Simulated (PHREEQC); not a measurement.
PHREEQC input (ion-association model, phreeqc.dat):

```
SOLUTION 1
  temp 25
  units mol/kgw
  pH 7 charge
  P 0.038
  Na 0.076
  S(6) 0.0063
  K 2.0063
END
```

Output (species under 1e-12 mol/kgw left out):

```
Initial solution 1.

-----------------------------Solution composition------------------------------

	Elements           Molality       Moles

	K                 2.006e+00   2.006e+00
	Na                7.600e-02   7.600e-02
	P                 3.800e-02   3.800e-02
	S(6)              6.300e-03   6.300e-03

----------------------------Description of solution----------------------------

                                       pH  =  14.038      Charge balance
                                       pe  =   4.000
    Specific Conductance (µS/cm,  25°C)  = 278398
                        Density (g/cm³)  =   1.09269
                               Volume (L)  =   1.02287
                        Activity of water  =   0.931
                 Ionic strength (mol/kgw)  =   2.195e+00
                       Mass of water (kg)  =   1.000e+00
                 Total alkalinity (eq/kg)  =   2.032e+00
                       Temperature (°C)  =  25.00
                  Electrical balance (eq)  =  -5.979e-10
 Percent error, 100*(Cat-|An|)/(Cat+|An|)  =  -0.00
                               Iterations  =  13
                                  Total H  = 1.129682e+02
                                  Total O  = 5.763916e+01

----------------------------Distribution of species----------------------------

                                               Log       Log       Log    mole V
   Species          Molality    Activity  Molality  Activity     Gamma  cm³/mol

   OH-             1.956e+00   1.028e+00     0.291     0.012    -0.280     -0.35
   H2O             5.551e+01   9.307e-01     1.744    -0.031     0.000     18.07
K             2.006e+00
   K+              2.003e+00   1.135e+00     0.302     0.055    -0.247     10.43
   KSO4-           3.576e-03   2.214e-03    -2.447    -2.655    -0.208     35.47
   KHPO4-          1.358e-05   8.408e-06    -4.867    -5.075    -0.208     41.97
Na            7.600e-02
   Na+             7.586e-02   6.410e-02    -1.120    -1.193    -0.073      0.21
   NaSO4-          1.441e-04   8.919e-05    -3.841    -4.050    -0.208     27.87
   NaHPO4-         7.670e-07   4.748e-07    -6.115    -6.323    -0.208    188.77
   NaOH            3.974e-12   6.587e-12   -11.401   -11.181     0.220     (0)
P             3.800e-02
   PO4-3           3.796e-02   1.868e-04    -1.421    -3.729    -2.308    -13.10
   HPO4-2          2.884e-05   3.799e-06    -4.540    -5.420    -0.880     12.18
   KHPO4-          1.358e-05   8.408e-06    -4.867    -5.075    -0.208     41.97
   NaHPO4-         7.670e-07   4.748e-07    -6.115    -6.323    -0.208    188.77
S(6)          6.300e-03
   KSO4-           3.576e-03   2.214e-03    -2.447    -2.655    -0.208     35.47
   SO4-2           2.580e-03   2.776e-04    -2.588    -3.557    -0.968     19.99
   NaSO4-          1.441e-04   8.919e-05    -3.841    -4.050    -0.208     27.87

------------------------------Saturation indices-------------------------------

  Phase               SI** log IAP   log K(298 K,   1 atm)

  H2(g)           -36.12    -39.23   -3.10  H2
  H2O(g)           -1.53     -0.03    1.50  H2O
  O2(g)           -11.10    -13.99   -2.89  O2

**For a gas, SI = log10(fugacity). Fugacity = pressure * phi / 1 atm.
  For ideal gases, phi = 1.
```

This is a speciation only: nothing precipitates in the calculation. Caution: at this ionic strength the ion-association model is outside its range; a Pitzer model would be the better tool where its parameters exist. Rows of some solids may be left out of the saturation table. The pe isn't typed and stays at its default of 4, so the indices of metals, sulfur and redox gases mean little.
